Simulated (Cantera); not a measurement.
An adiabatic, constant-volume homogeneous reactor starts with C2H4 : O2 : N2 = 1 : 1.36 : 15 (molar parts), equivalence ratio 2.2, at 1775 K and 1.00 bar. Integrator tolerance rtol = 1e-08.

Cantera simulation using GRI-Mech 3.0 (53 species, 325 reactions); the numbers are that mechanism's predictions, not measurements. GRI-Mech 3.0 was tuned for natural gas; its chemistry of ethylene as a main component is partial and can be far from experiment.

What does this change do: initial temperature 1775 to 1725 K?


```json
[
 {"quantity": "time of steepest temperature rise", "before": "22.8 µs", "after": "26.0 µs"},
 {"quantity": "temperature at 4.00 s", "before": "2588 K", "after": "2549 K"},
 {"quantity": "equilibrium temperature", "before": "2588 K", "after": "2549 K"},
 {"quantity": "x(C2H4) at 4.00 s", "before": "<1e-12 (gas-phase equilibrium <1e-12)", "after": "<1e-12 (gas-phase equilibrium <1e-12)"},
 {"quantity": "x(O2) at 4.00 s", "before": "9.32e-6 (gas-phase equilibrium 9.32e-6)", "after": "6.39e-6 (gas-phase equilibrium 6.39e-6)"},
 {"quantity": "x(HO2) at 4.00 s", "before": "5.98e-9 (gas-phase equilibrium 5.98e-9)", "after": "4.12e-9 (gas-phase equilibrium 4.12e-9)"},
 {"quantity": "x(NO2) at 4.00 s", "before": "1.22e-9 (gas-phase equilibrium 1.22e-9)", "after": "8.20e-10 (gas-phase equilibrium 8.20e-10)"},
 {"quantity": "x(CH2O) at 4.00 s", "before": "4.44e-9 (gas-phase equilibrium 4.44e-9)", "after": "4.53e-9 (gas-phase equilibrium 4.53e-9)"}
]
```
